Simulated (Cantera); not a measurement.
A Cantera script and its output.

```python
import numpy as np
import cantera as ct

gas = ct.Solution("gri30.yaml")
gas.TPX = 950, 93000, {'C2H4': 0.02, 'O2': 0.013, 'N2': 1}
inlet = ct.Reservoir(gas, clone=True)

reactor = ct.IdealGasConstPressureReactor(gas, energy="off", clone=False)
exhaust = ct.Reservoir(gas, clone=True)
tau = [0.45, 0.19, 0.078, 0.032, 0.014, 0.0056, 0.0023, 0.00098, 0.00041][0]
for a, b in ((inlet, reactor), (reactor, exhaust)):
    ct.MassFlowController(a, b, mdot=lambda t: reactor.mass / tau)
net = ct.ReactorNet([reactor])
show = ['C2H4', 'O2', 'NO', 'C2H2', 'C2H6', 'CH4']

rows = []
print(f"{'tau/s':>10s}{'T/K':>9s}" + "".join(f"{s:>11s}" for s in show))
for tau in [0.45, 0.19, 0.078, 0.032, 0.014, 0.0056, 0.0023, 0.00098, 0.00041]:
    net.initial_time = 0.0
    net.advance(30 * tau)
    before = gas.X
    net.advance(40 * tau)
    drift = np.max(np.abs(gas.X - before) / (gas.X + 1e-9))
    rows.append([gas.T, *gas[show].X, drift])
    print(f"{tau:10.3e}{gas.T:9.1f}" + "".join(f"{x:11.3e}" for x in gas[show].X))
```

Output:

```
     tau/s      T/K       C2H4         O2         NO       C2H2       C2H6        CH4
 4.500e-01    950.0  1.099e-02  1.177e-03  3.129e-12  1.426e-04  2.570e-04  9.438e-04
 1.900e-01    950.0  1.164e-02  1.716e-03  5.349e-12  1.217e-04  2.176e-04  6.356e-04
 7.800e-02    950.0  1.247e-02  2.574e-03  7.898e-12  1.032e-04  1.658e-04  4.057e-04
 3.200e-02    950.0  1.409e-02  4.560e-03  5.043e-12  7.917e-05  7.717e-05  1.810e-04
 1.400e-02    950.0  1.842e-02  1.118e-02  2.252e-14  1.585e-05  3.645e-06  1.463e-05
 5.600e-03    950.0  1.936e-02  1.258e-02 -7.068e-29  1.325e-10 -3.443e-19  1.115e-15
 2.300e-03    950.0  1.936e-02  1.258e-02  1.423e-29  5.441e-11  9.564e-24  2.895e-16
 9.800e-04    950.0  1.936e-02  1.258e-02  5.401e-30  2.318e-11  3.486e-26  6.368e-17
 4.100e-04    950.0  1.936e-02  1.258e-02  2.039e-30  9.699e-12  4.883e-27  1.214e-17
```

Detailed kinetics in Cantera: GRI-Mech 3.0 (53 species, 325 reactions). GRI-Mech 3.0 was tuned for natural gas; its chemistry of ethylene as a main component is partial and can be far from experiment. GRI-Mech 3.0 stops at C3 and has no aromatics, soot or wall deposition, so with more carbon than oxygen in the feed, carbon stays in small species such as C2H2 where larger ones or solid carbon would form.
